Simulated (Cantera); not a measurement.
Input (Python, Cantera) and output of one run.

```python
import numpy as np
import cantera as ct

gas_names = """
    O2
""".split()
cond_names = """
    V(cr) V(L) V2O5(s) V2O5(L) B(b) B(L) B2O3(L) Si(cr) Si(L) SiO2(Lqz) SiO2(hqz) SiO2(L)
""".split()


def load(file, names, dense=False):
    # The tables refer to 1 bar. Condensed volumes are neglected.
    table = {s.name: s for s in ct.Species.list_from_file(file)}
    out = []
    for n in names:
        d = dict(table[n].input_data)
        d["thermo"] = dict(d["thermo"], **{"reference-pressure": 1e5})
        if dense:
            d["equation-of-state"] = {"model": "constant-volume", "density": "1e6 g/cm^3"}
        out.append(ct.Species.from_dict(d))
    return out


species = {s.name: s for s in load("nasa_gas.yaml", gas_names) + load("nasa_condensed.yaml", cond_names)}
# Each term lists the table entries of one substance; the one whose range holds T is used.
reactions = {
    '0.8 V + O2(g) = 0.4 V2O5':
        [(-0.8, ['V(cr)', 'V(L)']), (-1, ['O2']), (0.4, ['V2O5(s)', 'V2O5(L)'])],
    '1.333 B + O2(g) = 0.6667 B2O3':
        [(-1.3333333333333333, ['B(b)', 'B(L)']), (-1, ['O2']), (0.6666666666666666, ['B2O3(L)'])],
    'Si + O2(g) = SiO2':
        [(-1, ['Si(cr)', 'Si(L)']), (-1, ['O2']), (1, ['SiO2(Lqz)', 'SiO2(hqz)', 'SiO2(L)'])],
}


def pick(names, T):
    return next(species[n] for n in names if species[n].thermo.min_temp <= T <= species[n].thermo.max_temp)


results = []
for label, terms in reactions.items():
    print(label)
    print("     T/K   dH/kJ  dS/(J/K)   dG/kJ   log10 K")
    for T in [2048, 2098, 2148, 2198, 2248, 2298, 2348, 2398, 2448, 2498, 2548]:
        used = [(nu, pick(names, T)) for nu, names in terms]
        dH = sum(nu * s.thermo.h(T) for nu, s in used) / 1e6
        dS = sum(nu * s.thermo.s(T) for nu, s in used) / 1e3
        dG = dH - T * dS / 1e3
        logK = -dG * 1e6 / (ct.gas_constant * T * np.log(10))
        results.append((label, T, dH, dS, dG, logK, [s.name for _, s in used]))
        print(f"{T:8g} {dH:8.1f} {dS:8.1f} {dG:8.1f} {logK:8.2f}")
```

Result:

```
0.8 V + O2(g) = 0.4 V2O5
     T/K   dH/kJ  dS/(J/K)   dG/kJ   log10 K
    2048   -573.5   -126.0   -315.5     8.05
    2098   -573.3   -125.9   -309.2     7.70
    2148   -573.1   -125.8   -302.9     7.37
    2198   -591.2   -134.1   -296.5     7.05
    2248   -591.2   -134.0   -289.8     6.73
    2298   -591.1   -134.0   -283.1     6.44
    2348   -591.1   -134.0   -276.4     6.15
    2398   -591.0   -134.0   -269.7     5.87
    2448   -591.0   -134.0   -263.0     5.61
    2498   -591.0   -134.0   -256.3     5.36
    2548   -591.0   -134.0   -249.6     5.12
1.333 B + O2(g) = 0.6667 B2O3
     T/K   dH/kJ  dS/(J/K)   dG/kJ   log10 K
    2048   -810.9   -135.8   -532.7    13.59
    2098   -810.5   -135.6   -526.0    13.09
    2148   -810.1   -135.4   -519.2    12.62
    2198   -809.7   -135.2   -512.4    12.18
    2248   -809.3   -135.1   -505.7    11.75
    2298   -808.9   -134.9   -498.9    11.34
    2348   -808.6   -134.8   -492.2    10.95
    2398   -875.2   -163.1   -484.1    10.54
    2448   -875.0   -163.0   -475.9    10.15
    2498   -874.7   -162.9   -467.8     9.78
    2548   -874.4   -162.8   -459.6     9.42
Si + O2(g) = SiO2
     T/K   dH/kJ  dS/(J/K)   dG/kJ   log10 K
    2048   -934.5   -191.9   -541.5    13.81
    2098   -933.4   -191.4   -531.9    13.24
    2148   -932.4   -190.9   -522.4    12.70
    2198   -931.4   -190.4   -512.8    12.19
    2248   -930.4   -190.0   -503.3    11.70
    2298   -929.4   -189.5   -493.8    11.23
    2348   -928.4   -189.1   -484.4    10.78
    2398   -927.4   -188.7   -474.9    10.34
    2448   -926.4   -188.3   -465.5     9.93
    2498   -925.4   -187.9   -456.1     9.54
    2548   -924.5   -187.5   -446.7     9.16
```

Source: NASA polynomial tables (part measured, part estimated), evaluated in Cantera. The tables hold silica as quartz up to 1696 K and as liquid above; real silica melts near 1996 K as cristobalite. Condensed species are held in their standard states even where they would react or evaporate.
